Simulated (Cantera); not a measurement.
# Premixed flame

A freely propagating, adiabatic, planar premixed flame of 4.53 % C2H4, 16.2 % O2, 79.3 % N2, equivalence ratio 0.84, unburnt at 573 K and 760 Torr; mixture-averaged transport, grid criteria slope 0.08 and curve 0.16, no radiation.

Cantera simulation using GRI-Mech 3.0 (53 species, 325 reactions); the numbers are that mechanism's predictions, not measurements. GRI-Mech 3.0 was tuned for natural gas; its chemistry of ethylene as a main component is partial and can be far from experiment. Burning velocities carry a grid error of a few per cent, more on coarse grids.

| z (mm) | T (K) | u (m/s) | x C2H4 | x O2 | x C2H6 | x H2 | x CH2CO | x HCN |
|---|---|---|---|---|---|---|---|---|
| -0.969 | 573 | 1.44 | 0.0453 | 0.162 | <1e-8 | 0.000210 | <1e-8 | <1e-8 |
| -0.646 | 573 | 1.44 | 0.0453 | 0.162 | 2.63e-8 | 0.000703 | 5.12e-8 | <1e-8 |
| -0.485 | 575 | 1.44 | 0.0452 | 0.161 | 1.73e-7 | 0.00139 | 3.57e-7 | <1e-8 |
| -0.323 | 590 | 1.48 | 0.0449 | 0.160 | 2.44e-6 | 0.00299 | 5.63e-6 | <1e-8 |
| -0.162 | 781 | 1.98 | 0.0389 | 0.145 | 7.87e-5 | 0.00659 | 0.000236 | 4.64e-8 |
| -0.0808 | 1122 | 2.88 | 0.0242 | 0.116 | 0.000159 | 0.00909 | 0.00123 | 2.03e-7 |
| 0 | 1479 | 3.85 | 0.00685 | 0.0816 | 3.50e-5 | 0.0102 | 0.00166 | 6.08e-7 |
| 0.0808 | 1658 | 4.33 | 0.000577 | 0.0593 | 7.40e-7 | 0.00816 | 0.000463 | 8.35e-7 |
| 0.162 | 1715 | 4.46 | 1.88e-5 | 0.0494 | <1e-8 | 0.00618 | 4.43e-5 | 4.66e-7 |
| 0.323 | 1775 | 4.59 | 1.10e-8 | 0.0419 | <1e-8 | 0.00546 | 1.51e-7 | 6.99e-8 |
| 0.646 | 1853 | 4.76 | <1e-8 | 0.0369 | <1e-8 | 0.00537 | <1e-8 | <1e-8 |
| 1.29 | 1939 | 4.95 | <1e-8 | 0.0338 | <1e-8 | 0.00444 | <1e-8 | <1e-8 |
| 2.59 | 2019 | 5.13 | <1e-8 | 0.0313 | <1e-8 | 0.00311 | <1e-8 | <1e-8 |
x: mole fraction of selected species; z is measured from the peak of heat release.

```
Item                         Value
------------------------  --------
laminar burning velocity  144 cm/s
thermal thickness         0.323 mm
peak x(C2H6)              0.000164
peak x(H2)                  0.0102
peak x(CH2CO)              0.00182
peak x(HCN)                8.55e-7
```
